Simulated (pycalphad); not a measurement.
# Phase fractions of Ti-8.922Fe-3.266Si (wt.%)

CALPHAD calculation (pycalphad, COST 507 light-alloy database (1999)), 1 atm. These are 1990s assessments: newer ones move some temperatures and phases. The system is extrapolated from its subsystems; higher-order compounds may be missing. Amounts are mole fractions of atoms. Diffusion is slow at the low end, where real alloys seldom reach equilibrium.

| T (K) | liquid | bcc | SI3TI5 | SITI3 | hcp | FETI |
|---|---|---|---|---|---|---|
| 1690 | 1.000 | - | - | - | - | - |
| 1610 | ___ | ___ | - | - | - | - |
| 1530 | 0.470 | 0.530 | - | - | - | - |
| 1450 | - | 0.943 | 0.057 | - | - | - |
| 1370 | - | 0.930 | 0.070 | - | - | - |
| 1290 | - | 0.918 | 0.082 | - | - | - |
| 1210 | - | 0.856 | - | 0.144 | - | - |
| 1130 | - | 0.835 | - | 0.165 | - | - |
| 1050 | - | 0.819 | - | 0.181 | - | - |
| 970 | - | 0.805 | - | 0.195 | - | - |
| 890 | - | ___ | - | ___ | ___ | - |
| 810 | - | - | - | 0.211 | 0.639 | 0.151 |
| 730 | - | - | - | 0.211 | 0.637 | 0.151 |
| 650 | - | - | - | 0.212 | 0.636 | 0.151 |
| 570 | - | - | - | 0.214 | 0.635 | 0.151 |

Task: Fill in the missing entries.

Result: 
- 1610, liquid: 0.768
- 1610, bcc: 0.232
- 890, bcc: 0.717
- 890, SITI3: 0.204
- 890, hcp: 0.079

Database names, with the compositions (at.%) that they take in these runs: SI3TI5: Ti 63 Si 36; SITI3: Ti 75 Si 25; FETI: Ti 50 Fe 50.
